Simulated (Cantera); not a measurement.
Cantera run:

```python
import numpy as np
import cantera as ct

gas_names = """
    HF F2 S2 SF4 H2S
""".split()
cond_names = """
    K(cr) K(L) KHF2(a) KHF2(b) KHF2(L)
""".split()


def load(file, names, dense=False):
    # The tables refer to 1 bar. Condensed volumes are neglected.
    table = {s.name: s for s in ct.Species.list_from_file(file)}
    out = []
    for n in names:
        d = dict(table[n].input_data)
        d["thermo"] = dict(d["thermo"], **{"reference-pressure": 1e5})
        if dense:
            d["equation-of-state"] = {"model": "constant-volume", "density": "1e6 g/cm^3"}
        out.append(ct.Species.from_dict(d))
    return out


species = {s.name: s for s in load("nasa_gas.yaml", gas_names) + load("nasa_condensed.yaml", cond_names)}
# Each term lists the table entries of one substance; the one whose range holds T is used.
reactions = {
    '2 HF(g) + 2 K + F2(g) = 2 KHF2':
        [(-2, ['HF']), (-2, ['K(cr)', 'K(L)']), (-1, ['F2']), (2, ['KHF2(a)', 'KHF2(b)', 'KHF2(L)'])],
    'S2(g) + 2 KHF2 = 2 K + SF4(g) + H2S(g)':
        [(-1, ['S2']), (-2, ['KHF2(a)', 'KHF2(b)', 'KHF2(L)']), (2, ['K(cr)', 'K(L)']), (1, ['SF4']), (1, ['H2S'])],
}


def pick(names, T):
    return next(species[n] for n in names if species[n].thermo.min_temp <= T <= species[n].thermo.max_temp)


results = []
for label, terms in reactions.items():
    print(label)
    print("     T/K   dH/kJ  dS/(J/K)   dG/kJ   log10 K")
    for T in [473, 573, 673, 773, 873, 973, 1073, 1173]:
        used = [(nu, pick(names, T)) for nu, names in terms]
        dH = sum(nu * s.thermo.h(T) for nu, s in used) / 1e6
        dS = sum(nu * s.thermo.s(T) for nu, s in used) / 1e3
        dG = dH - T * dS / 1e3
        logK = -dG * 1e6 / (ct.gas_constant * T * np.log(10))
        results.append((label, T, dH, dS, dG, logK, [s.name for _, s in used]))
        print(f"{T:8g} {dH:8.1f} {dS:8.1f} {dG:8.1f} {logK:8.2f}")
```

Output:

```
2 HF(g) + 2 K + F2(g) = 2 KHF2
     T/K   dH/kJ  dS/(J/K)   dG/kJ   log10 K
     473  -1296.8   -430.2  -1093.3   120.73
     573  -1278.3   -394.5  -1052.3    95.93
     673  -1272.8   -385.6  -1013.3    78.65
     773  -1267.4   -378.0   -975.2    65.89
     873  -1262.0   -371.5   -937.7    56.10
     973  -1256.8   -365.8   -900.8    48.36
    1073  -1251.8   -361.0   -864.5    42.08
    1173  -1247.2   -356.8   -828.6    36.90
S2(g) + 2 KHF2 = 2 K + SF4(g) + H2S(g)
     T/K   dH/kJ  dS/(J/K)   dG/kJ   log10 K
     473    929.2    155.2    855.8   -94.50
     573    911.2    120.2    842.3   -76.78
     673    906.4    112.5    830.7   -64.47
     773    902.0    106.4    819.7   -55.39
     873    897.9    101.4    809.4   -48.43
     973    894.1     97.3    799.4   -42.92
    1073    890.6     93.9    789.9   -38.45
    1173    887.5     91.1    780.6   -34.76
```

Cantera with NASA thermochemical tables; ideal gases at 1 bar, condensed phases pure. Condensed species are held in their standard states even where they would react or evaporate.
